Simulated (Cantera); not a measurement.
An isothermal, constant-pressure homogeneous reactor starts with C₂H₄ : O₂ : N₂ = 0.02 : 0.014 : 1 (molar parts), equivalence ratio 4.3, at 1073 K and 9.87 atm.

Computed with Cantera and GRI-Mech 3.0 (53 species, 325 reactions). GRI-Mech 3.0 was tuned for natural gas; its chemistry of ethylene as a main component is partial and can be far from experiment. GRI-Mech 3.0 stops at C3 and has no aromatics, soot or wall deposition, so with more carbon than oxygen in the feed, carbon stays in small species such as C2H2 where larger ones or solid carbon would form.

Question: Predict: x(C₂H₄) at 40.0 s; x(H₂) at 40.0 s.

Answer: 
| Quantity | Result |
|---|---|
| x(C₂H₄) at 40.0 s | 0.00760 (gas-phase equilibrium 1.93e-5) |
| x(H₂) at 40.0 s | 0.00422 (gas-phase equilibrium 0.0156) |
